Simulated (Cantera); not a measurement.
# Gas-phase reforming

A perfectly stirred reactor is fed with 71.4 % CH4, 23.6 % CO2, 5.00 % N2, at 2.00 bar; it is held at 1873 K, and followed from long to short residence time.

Model: GRI-Mech 3.0 (53 species, 325 reactions), integrated in Cantera. GRI-Mech 3.0 stops at C3 and has no aromatics, soot or wall deposition, so with more carbon than oxygen in the feed, carbon stays in small species such as C2H2 where larger ones or solid carbon would form.

```csv
τ (s),x CH4,x CO2,x O2,x C2H4,x H2O
4.5,0.0120,0.000203,<1e-12,0.00201,0.00165
1.8,0.0134,0.000493,<1e-12,0.00202,0.00399
0.69,0.0166,0.00120,<1e-12,0.00205,0.00963
0.27,0.0225,0.00270,2.64e-12,0.00212,0.0209
0.10,0.0330,0.00575,1.04e-11,0.00225,0.0411
0.041,0.0481,0.0106,2.68e-11,0.00244,0.0642
0.016,0.0731,0.0204,5.33e-11,0.00277,0.0859
0.0062,0.114,0.0409,7.66e-11,0.00352,0.0927
0.0024,0.181,0.0791,7.57e-11,0.00534,0.0759
0.00094,0.276,0.129,4.90e-11,0.00923,0.0444
0.00037,0.392,0.174,2.19e-11,0.0155,0.0187
```
x: mole fraction; the columns are a selection and need not sum to one.
